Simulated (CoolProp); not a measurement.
The fluid at 293.15 K and 0.221 MPa is throttled through a valve to 0.13 MPa with no heat exchange. The same conditions are run with several fluids, on thermodynamics alone (safety and materials aside).

Values from CoolProp's reference Helmholtz-energy equation of state of each fluid (R1336mzz(Z): McLinden 2020; methanol: de Reuck 1993; isopentane: Lemmon 2006; dodecamethylcyclohexasiloxane (D6): Colonna 2008; hexamethyldisiloxane (MM): Thol 2016).

Problem. Rank R1336mzz(Z), methanol, isopentane, dodecamethylcyclohexasiloxane (D6), hexamethyldisiloxane (MM) by final density (kg/m³), highest first.

Solution. R1336mzz(Z) (1380), dodecamethylcyclohexasiloxane (D6) (974), methanol (791), hexamethyldisiloxane (MM) (765), isopentane (620)
